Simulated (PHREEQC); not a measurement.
Dissolve 0.0018 mol/kgw Al(NO3)3, 0.02 mol/kgw CuCl2 and 0.11 mol/kgw NaCl at 25 °C. Closed to the air; pH follows from the charge balance.

The numbers come from PHREEQC with the ion-association model, wateq4f.dat.

Q: Give the saturation index SI = log(IAP/K) of Atacamite (Cu2(OH)3Cl), Halite (NaCl), Cu(OH)2 (Cu(OH)2), before anything precipitates. Which could form?

A: Atacamite -0.48; Halite -3.64; Cu(OH)2 -2.68. All of them are undersaturated. (pH 4.10.)
